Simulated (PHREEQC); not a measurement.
Part of a PHREEQC output (ion-association model, wateq4f.dat) (species under 1e-09 mol/kgw left out):

```
Initial solution 1.

-----------------------------Solution composition------------------------------

	Elements           Molality       Moles

	K                 1.000e-03   1.000e-03
	N(5)              6.400e-04   6.400e-04
	P                 1.000e-03   1.000e-03
	S(6)              2.400e-01   2.400e-01
	Zn                2.400e-01   2.400e-01

----------------------------Description of solution----------------------------

                                       pH  =   3.739      Charge balance
                                       pe  =   4.000
                        Activity of water  =   0.995
                 Ionic strength (mol/kgw)  =   4.403e-01
                       Mass of water (kg)  =   1.000e+00
                 Total alkalinity (eq/kg)  =  -6.400e-04
                       Temperature (°C)  =  25.00
                  Electrical balance (eq)  =  -4.120e-11
 Percent error, 100*(Cat-|An|)/(Cat+|An|)  =  -0.00
                               Iterations  =  11
                                  Total H  = 1.110151e+02
                                  Total O  = 5.647214e+01

----------------------------Distribution of species----------------------------

                                               Log       Log       Log    mole V
   Species          Molality    Activity  Molality  Activity     Gamma  cm³/mol

   H+              2.373e-04   1.824e-04    -3.625    -3.739    -0.114      0.00
   H2O             5.551e+01   9.947e-01     1.744    -0.002     0.000     18.07
K             1.000e-03
   K+              9.119e-04   5.951e-04    -3.040    -3.225    -0.185     (0)
   KSO4-           8.812e-05   6.161e-05    -4.055    -4.210    -0.155     (0)
N(5)          6.400e-04
   NO3-            6.400e-04   3.995e-04    -3.194    -3.398    -0.205     (0)
P             1.000e-03
   H2PO4-          9.823e-04   6.867e-04    -3.008    -3.163    -0.155     (0)
   H3PO4           1.667e-05   1.844e-05    -4.778    -4.734     0.044     (0)
   HPO4-2          1.039e-06   2.337e-07    -5.984    -6.631    -0.648     (0)
S(6)          2.400e-01
   ZnSO4           8.886e-02   9.834e-02    -1.051    -1.007     0.044     (0)
   SO4-2           6.818e-02   1.473e-02    -1.166    -1.832    -0.665     (0)
   Zn(SO4)2-2      4.124e-02   1.178e-02    -1.385    -1.929    -0.544     (0)
   HSO4-           3.873e-04   2.613e-04    -3.412    -3.583    -0.171     (0)
   KSO4-           8.812e-05   6.161e-05    -4.055    -4.210    -0.155     (0)
Zn            2.400e-01
   Zn+2            1.099e-01   2.847e-02    -0.959    -1.546    -0.587     (0)
   ZnSO4           8.886e-02   9.834e-02    -1.051    -1.007     0.044     (0)
   Zn(SO4)2-2      4.124e-02   1.178e-02    -1.385    -1.929    -0.544     (0)
   ZnOH+           2.329e-07   1.702e-07    -6.633    -6.769    -0.136     (0)

------------------------------Saturation indices-------------------------------

  Phase               SI** log IAP   log K(298 K,   1 atm)

  Bianchite        -1.63     -3.39   -1.76  ZnSO4:6H2O
  Goslarite        -1.43     -3.39   -1.96  ZnSO4:7H2O
  H2(g)           -15.48    -18.63   -3.15  H2
  H2O(g)           -1.51     -0.00    1.51  H2O
  O2(g)           -52.24    -55.13   -2.89  O2
  Zincite(c)       -5.21      5.93   11.14  ZnO
  Zincosite        -6.39     -3.38    3.01  ZnSO4
  Zn(NO3)2:6H2O   -11.80     -8.36    3.44  Zn(NO3)2:6H2O
  Zn(OH)2-a        -6.52      5.93   12.45  Zn(OH)2
  Zn(OH)2-b        -5.82      5.93   11.75  Zn(OH)2
  Zn(OH)2-c        -6.27      5.93   12.20  Zn(OH)2
  Zn(OH)2-e        -5.57      5.93   11.50  Zn(OH)2
  Zn(OH)2-g        -5.78      5.93   11.71  Zn(OH)2
  Zn2(OH)2SO4      -4.95      2.55    7.50  Zn2(OH)2SO4
  Zn3(PO4)2:4w     -3.08    -35.12  -32.04  Zn3(PO4)2:4H2O
  Zn3O(SO4)2      -19.84     -0.82   19.02  ZnO:2ZnSO4
  Zn4(OH)6SO4     -13.99     14.41   28.40  Zn4(OH)6SO4
  ZnMetal         -35.30     -9.55   25.76  Zn
  ZnO(a)           -5.38      5.93   11.31  ZnO
  ZnSO4:H2O        -2.81     -3.38   -0.57  ZnSO4:H2O

**For a gas, SI = log10(fugacity). Fugacity = pressure * phi / 1 atm.
  For ideal gases, phi = 1.
```

**Question.** What share of the S does its main species hold, and what mean charge does dissolved S carry?

**Answer.** ZnSO4 holds 37 % of the S; over all its species the charge per S is -0.91.

This is a speciation only: nothing precipitates in the calculation. Species that the database lacks are ignored. H3PO4, which wateq4f.dat lacks, is added to it with the constant of phreeqc.dat. The database has no phosphate complexes of Zn. Rows of some solids may be left out of the saturation table. The pe isn't typed and stays at its default of 4, so the indices of metals, sulfur and redox gases mean little.
